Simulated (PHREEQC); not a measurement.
0.1 mol of Celestite (SrSO4) is brought to equilibrium with 1 kg of water, with rising amounts of FeCl3, at 20 °C. Oxygen is held at 0.21 atm. No CO2 enters from the air. The run lets Celestite precipitate or redissolve, and no other solid.

Model: ion-association model, wateq4f.dat, run in PHREEQC.

Task: Predict pH at FeCl3 added (mol) = 0, 0.0229, 0.025.

Result: 
```tsv
FeCl3 added (mol)	pH
0	7.09
0.0229	2.21
0.025	2.18
```
